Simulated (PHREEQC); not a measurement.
Part of a PHREEQC output (ion-association model, phreeqc.dat) (species under 1e-09 mol/kgw left out):

```
Initial solution 1.

-----------------------------Solution composition------------------------------

	Elements           Molality       Moles

	Al                1.300e-03   1.300e-03
	Cl                2.290e-02   2.290e-02
	Mn(2)             4.800e-04   4.800e-04
	S(6)              4.800e-04   4.800e-04

----------------------------Description of solution----------------------------

                                       pH  =   1.781      Charge balance
                                       pe  =   4.000
    Specific Conductance (µS/cm,  20°C)  = 6871
                        Density (g/cm³)  =   1.00329
                               Volume (L)  =   0.99765
                        Activity of water  =   0.999
                 Ionic strength (mol/kgw)  =   2.761e-02
                       Mass of water (kg)  =   1.000e+00
                 Total alkalinity (eq/kg)  =  -1.900e-02
                       Temperature (°C)  =  20.00
                           Pressure (atm)  = 100.00
                  Electrical balance (eq)  =   1.005e-12
 Percent error, 100*(Cat-|An|)/(Cat+|An|)  =   0.00
                               Iterations  =  12
                                  Total H  = 1.110314e+02
                                  Total O  = 5.550814e+01

----------------------------Distribution of species----------------------------

                                               Log       Log       Log    mole V
   Species          Molality    Activity  Molality  Activity     Gamma  cm³/mol

   H+              1.884e-02   1.656e-02    -1.725    -1.781    -0.056      0.00
   H2O             5.551e+01   9.993e-01     1.744    -0.000     0.000     17.97
Al            1.300e-03
   Al+3            1.178e-03   3.682e-04    -2.929    -3.434    -0.505    -39.91
   AlSO4+          1.207e-04   1.034e-04    -3.918    -3.985    -0.067     (0)
   Al(SO4)2-       4.168e-07   3.570e-07    -6.380    -6.447    -0.067     (0)
   AlOH+2          2.933e-07   1.617e-07    -6.533    -6.791    -0.259    -26.24
   AlHSO4+2        2.715e-07   1.457e-07    -6.566    -6.837    -0.270     (0)
Cl            2.290e-02
   Cl-             2.288e-02   1.950e-02    -1.641    -1.710    -0.069     18.10
   MnCl+           2.372e-05   2.039e-05    -4.625    -4.691    -0.066     -3.81
   MnCl2           1.250e-07   1.258e-07    -6.903    -6.900     0.003     92.48
   MnCl3-          1.034e-09   8.891e-10    -8.985    -9.051    -0.066     43.85
Mn(2)         4.800e-04
   Mn+2            4.524e-04   2.531e-04    -3.345    -3.597    -0.252    -18.51
   MnCl+           2.372e-05   2.039e-05    -4.625    -4.691    -0.066     -3.81
   MnSO4           3.790e-06   3.814e-06    -5.421    -5.419     0.003     25.28
   MnCl2           1.250e-07   1.258e-07    -6.903    -6.900     0.003     92.48
   MnCl3-          1.034e-09   8.891e-10    -8.985    -9.051    -0.066     43.85
S(6)          4.800e-04
   SO4-2           1.940e-04   1.056e-04    -3.712    -3.976    -0.264     13.77
   HSO4-           1.604e-04   1.373e-04    -3.795    -3.862    -0.068     39.83
   AlSO4+          1.207e-04   1.034e-04    -3.918    -3.985    -0.067     (0)
   MnSO4           3.790e-06   3.814e-06    -5.421    -5.419     0.003     25.28
   Al(SO4)2-       4.168e-07   3.570e-07    -6.380    -6.447    -0.067     (0)
   AlHSO4+2        2.715e-07   1.457e-07    -6.566    -6.837    -0.270     (0)

------------------------------Saturation indices-------------------------------

  Phase               SI** log IAP   log K(293 K, 100 atm)

  Al(OH)3(a)       -9.20      1.91   11.11  Al(OH)3
  Gibbsite         -6.52      1.91    8.43  Al(OH)3
  H2(g)           -11.60    -14.74   -3.14  H2
  H2O(g)           -1.60     -0.00    1.60  H2O
  Hausmannite     -50.80     11.46   62.26  Mn3O4
  Manganite       -19.56      5.75   25.31  MnOOH
  O2(g)           -61.72    -64.63   -2.91  O2
  Pyrochroite     -15.20     -0.04   15.17  Mn(OH)2
  Pyrolusite      -30.60     11.53   42.13  MnO2:H2O

**For a gas, SI = log10(fugacity). Fugacity = pressure * phi / 1 atm.
  For ideal gases, phi = 1.
```

Task: What share of the Al does its main species hold, and what mean charge does dissolved Al carry?

Result: Al+3 holds 91 % of the Al; over all its species the charge per Al is 2.81.

No solid was allowed to form. Under pressure, the constants of complexes without a molar volume in the database are unreliable. Rows of some solids may be left out of the saturation table. The pe isn't typed and stays at its default of 4, so the indices of metals, sulfur and redox gases mean little. Solids without a molar volume get a wrong pressure term in the table.
